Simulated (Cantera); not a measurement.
**Adiabatic ignition**

An adiabatic, constant-volume homogeneous reactor starts with 11.2 % C2H4, 18.7 % O2, 70.1 % N2, equivalence ratio 1.8, at 1425 K and 5.00 bar.

Cantera simulation using GRI-Mech 3.0 (53 species, 325 reactions); the numbers are that mechanism's predictions, not measurements. GRI-Mech 3.0 was tuned for natural gas; its chemistry of ethylene as a main component is partial and can be far from experiment. Above 3000 K some thermodynamic fits are extrapolated.

```tsv
t (s)	T (K)	P (bar)	x C2H4	x O2	x N2O	x H	x CH4
4.00e-6	1425	5.00	0.112	0.187	<1e-12	3.12e-8	1.38e-8
1.66e-5	3170	13.0	<1e-12	0.000517	3.66e-7	0.0202	9.54e-11
6.88e-5	3156	12.9	<1e-12	0.000500	4.22e-7	0.0204	7.52e-11
0.000285	3155	12.9	<1e-12	0.000495	4.35e-7	0.0203	7.57e-11
0.00118	3155	12.9	<1e-12	0.000495	4.35e-7	0.0203	7.57e-11
0.00490	3155	12.9	<1e-12	0.000495	4.35e-7	0.0203	7.57e-11
0.0203	3155	12.9	<1e-12	0.000495	4.35e-7	0.0203	7.57e-11
0.0842	3155	12.9	<1e-12	0.000495	4.35e-7	0.0203	7.57e-11
0.349	3155	12.9	<1e-12	0.000495	4.35e-7	0.0203	7.57e-11
1.45	3155	12.9	<1e-12	0.000495	4.35e-7	0.0203	7.57e-11
6.00	3155	12.9	<1e-12	0.000495	4.35e-7	0.0203	7.57e-11
```
x: mole fraction; the columns are a selection and need not sum to one.

```json
{
  "time_of_steepest_temperature_rise": "13.3 µs",
  "temperature at 6.00 s": "3155 K",
  "equilibrium_temperature": "3155 K",
  "x(C2H4) at 6.00 s": "<1e-12 (gas-phase equilibrium <1e-12)",
  "x(O2) at 6.00 s": "0.000495 (gas-phase equilibrium 0.000495)",
  "x(N2O) at 6.00 s": "4.35e-7 (gas-phase equilibrium 4.35e-7)"
}
```
